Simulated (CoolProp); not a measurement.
The fluid at 293.15 K and 0.016 MPa is throttled through a valve to 0.00104 MPa with no heat exchange. The same conditions are run with several fluids, on thermodynamics alone (safety and materials aside).

Model: reference Helmholtz-energy equation of state of each fluid (n-perfluorohexane: Gao 2022; diethyl ether: Thol 2014; R11: Jacobsen 1992; R227EA: Lemmon 2016; CHF3 (R23): Penoncello 2003), in CoolProp.

```json
[
 {"fluid": "n-perfluorohexane", "temperature change (K)": "___", "final density (kg/m³)": "___"},
 {"fluid": "diethyl ether", "temperature change (K)": "___", "final density (kg/m³)": "___"},
 {"fluid": "R11", "temperature change (K)": "___", "final density (kg/m³)": "0.0588"},
 {"fluid": "R227EA", "temperature change (K)": "-0.3", "final density (kg/m³)": "___"},
 {"fluid": "CHF3 (R23)", "temperature change (K)": "___", "final density (kg/m³)": "___"}
]
```

Q: What belongs in the gaps?

A: 
- n-perfluorohexane, temperature change (K): -0.4
- n-perfluorohexane, final density (kg/m³): 0.145
- diethyl ether, temperature change (K): -0.7
- diethyl ether, final density (kg/m³): 0.0317
- R11, temperature change (K): -0.6
- R227EA, final density (kg/m³): 0.0726
- CHF3 (R23), temperature change (K): -0.2
- CHF3 (R23), final density (kg/m³): 0.0299
